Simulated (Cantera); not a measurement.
Adiabatic ignition

An adiabatic, constant-volume homogeneous reactor starts with C₂H₄ : O₂ : N₂ = 1 : 1.88 : 7.05 (molar parts), equivalence ratio 1.6, at 1775 K and 1.00 bar.

Model: GRI-Mech 3.0 (53 species, 325 reactions), integrated in Cantera. GRI-Mech 3.0 was tuned for natural gas; its chemistry of ethylene as a main component is partial and can be far from experiment. Above 3000 K some thermodynamic fits are extrapolated.

```
t (s)     T (K)  P (bar)  x C₂H₄     x O₂    x C₂H₂     x N₂O     x NO₂     x HCO   x CH₂O
--------  -----  -------  ------  -------  --------  --------  --------  --------  -------
2.00e-6    1775    1.000   0.101    0.189   9.56e-5  1.31e-11    <1e-12   2.27e-7  1.03e-6
4.33e-6    1774    1.000   0.100    0.189  0.000227  1.79e-10    <1e-12   3.09e-6  1.85e-5
9.38e-6    1912     1.10  0.0664    0.158   0.00628   2.55e-8  4.45e-10  0.000456  0.00322
2.03e-5    3237     2.12  <1e-12  0.00451    <1e-12   5.74e-7   1.47e-7   9.48e-7  1.01e-8
4.40e-5    3175     2.09  <1e-12  0.00480    <1e-12   4.70e-7   3.14e-7   8.58e-7  7.98e-9
9.53e-5    3147     2.07  <1e-12  0.00469    <1e-12   4.61e-7   5.41e-7   8.30e-7  7.41e-9
0.000206   3141     2.07  <1e-12  0.00446    <1e-12   4.99e-7   7.29e-7   8.26e-7  7.43e-9
0.000447   3139     2.06  <1e-12  0.00440    <1e-12   5.12e-7   7.78e-7   8.26e-7  7.45e-9
0.000969   3139     2.06  <1e-12  0.00439    <1e-12   5.13e-7   7.80e-7   8.26e-7  7.45e-9
0.00210    3139     2.06  <1e-12  0.00439    <1e-12   5.13e-7   7.80e-7   8.26e-7  7.45e-9
0.00454    3139     2.06  <1e-12  0.00439    <1e-12   5.13e-7   7.80e-7   8.26e-7  7.45e-9
0.00984    3139     2.06  <1e-12  0.00439    <1e-12   5.13e-7   7.80e-7   8.26e-7  7.45e-9
0.0213     3139     2.06  <1e-12  0.00439    <1e-12   5.13e-7   7.80e-7   8.26e-7  7.45e-9
0.0462     3139     2.06  <1e-12  0.00439    <1e-12   5.13e-7   7.80e-7   8.26e-7  7.45e-9
0.100      3139     2.06  <1e-12  0.00439    <1e-12   5.13e-7   7.80e-7   8.26e-7  7.45e-9
```
x: mole fraction; the columns are a selection and need not sum to one.

The time of steepest temperature rise is 11.8 µs, the temperature at 0.100 s is 3139 K and the equilibrium temperature comes out as 3139 K. The x(C₂H₄) at 0.100 s comes out as <1e-12 (gas-phase equilibrium <1e-12) and the x(O₂) at 0.100 s is 0.00439 (gas-phase equilibrium 0.00439). The x(C₂H₂) at 0.100 s comes out as <1e-12 (gas-phase equilibrium <1e-12).
